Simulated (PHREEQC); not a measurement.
Model water analysis in mg/L, 25 °C, pH 7.34, pe 9.5:

| constituent | mg/L |
|---|---|
| Na | 6480 |
| K | 7.35 |
| Ca | 270 |
| Mg | 313 |
| Cl | 8130 |
| S(6) as SO4 | 4650 |
| Alkalinity as HCO3 | 25.3 |
| Sr | 77.3 |
| Si as SiO2 | 36.5 |
| Br | 23.4 |

Valence states are taken as typed.

Equilibrium calculation in PHREEQC: ion-association model, phreeqc.dat.

Each row changes one thing in this solution. Precipitation was switched off in this run.

| case | ionic strength (mol/kgw) | SO4-2 (mol/kgw) | NaSO4- (mol/kgw) | Mg+2 (mol/kgw) | Ca+2 (mol/kgw) | MgSO4 (mol/kgw) | SI of Chalcedony (SiO2) | SI of Gypsum (CaSO4:2H2O) |
|---|---|---|---|---|---|---|---|---|
| as made | 0.355 | 0.0323 | 0.0107 | 0.00874 | 0.00510 | 0.00439 | +0.39 | -0.40 |
| pH from 7.34 to 6.84 at the same alkalinity | 0.355 | 0.0323 | 0.0107 | 0.00874 | 0.00510 | 0.00439 | +0.39 | -0.40 |
| temperature from 25 to 20 °C at the same typed pH | 0.356 | 0.0327 | 0.0106 | 0.00903 | 0.00511 | 0.00409 | +0.44 | -0.38 |

Species that the database lacks are ignored. Some of these states are supersaturated (in Celestite, Quartz (slow to form), for instance).
